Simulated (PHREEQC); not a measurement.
Make-up at 28 °C: 19 mmol/kgw H3PO4, 0.16 mmol/kgw Na2B4O7 and 0.21 mmol/kgw KCl. It is in equilibrium with CO2 at log p = -2 (atm). Otherwise closed; pH follows from the charge balance.

All values are PHREEQC results (ion-association model, phreeqc.dat), not measurements.

```
quantity                   before    after
------------------------  -------  -------
pH                           2.10     2.17
ionic strength (mol/kgw)  0.00925  0.00798
H3PO4 (mol/kgw)           0.00996   0.0112
H2PO4- (mol/kgw)          0.00904  0.00777
HPO4-2 (mol/kgw)          9.60e-8  1.19e-7
HCO3- (mol/kgw)           2.00e-8  1.14e-8
SI of Sylvite (KCl)         -8.36    -8.54
```

Task: Which change was made?
(A) H3PO4 replaced by KH2PO4 at the same molality
(B) diluted 2-fold with water
(C) temperature from 28 to 90 °C
(D) Na2B4O7 left out
(E) temperature from 28 to 70 °C

Result: E, temperature from 28 to 70 °C

No solid was allowed to form. At this temperature some constants are extrapolated from 25 °C, and those without enthalpy data are left unchanged.
